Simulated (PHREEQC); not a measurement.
2.6 g of hydrous ferric oxide (600 m²/g; 0.2 weak and 0.005 strong sites per Fe, Dzombak-Morel constants, diffuse double layer) in 1 kg of water with 0.01 mol/kgw of an inert sodium salt and 0.0072 mmol/kgw CaCl2, 1.2 mmol/kgw NaAsO2 and 3.8 mmol/kgw Na2SO4, at 25 °C; the pH is set by adding NaOH or the inert anion's acid. No oxygen is let in. The system is closed to CO2. No solid was allowed to form.

Base run: PHREEQC, ion-association model, wateq4f.dat. Each further column changes one thing. The table gives surface charge σ (C/m²).

```tsv
pH	base	background salt from 0.01 to 0.001 mol/kgw
4	0.033	…
5.33	0.028	…
6	0.022	0.017
7.33	0.010	…
8.67	-0.010	…
10	-0.051	-0.042
10.67	-0.090	…
12	-0.243	-0.228
```

Problem. Fill in the missing entries.

Solution. 
- 4, background salt from 0.01 to 0.001 mol/kgw: 0.025
- 5.33, background salt from 0.01 to 0.001 mol/kgw: 0.021
- 7.33, background salt from 0.01 to 0.001 mol/kgw: 0.007
- 8.67, background salt from 0.01 to 0.001 mol/kgw: -0.008
- 10.67, background salt from 0.01 to 0.001 mol/kgw: -0.076
